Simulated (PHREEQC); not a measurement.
A made-up water analysis in mg/kgw, 25 °C, pH 2.78, pe 11.4:

| constituent | mg/kgw |
|---|---|
| Na | 120 |
| K | 171 |
| Ca | 6.86 |
| Mg | 32.1 |
| Cl | 136 |
| S(6) as SO4 | 610 |
| N(5) as NO3 | 0.417 |
| Fe(3) | 6.9 |
| Mn(2) | 0.573 |

Na is adjusted to close the charge balance.
Valence states are taken as typed.

Computed with PHREEQC (ion-association model, phreeqc.dat).

Problem. Give the saturation index SI = log(IAP/K) of Sylvite (KCl), Gypsum (CaSO4:2H2O), Jarosite-K (KFe3(SO4)2(OH)6), Hematite (Fe2O3), Fe(OH)3(a) (Fe(OH)3), Goethite (FeOOH), before anything precipitates. Which could form?

Solution. Sylvite -5.81; Gypsum -2.07; Jarosite-K +1.56; Hematite +9.47; Fe(OH)3(a) -2.16; Goethite +3.73. Supersaturated: Jarosite-K, Hematite, Goethite. (pH 2.78.)

A positive SI says that a solid can form, not how fast.
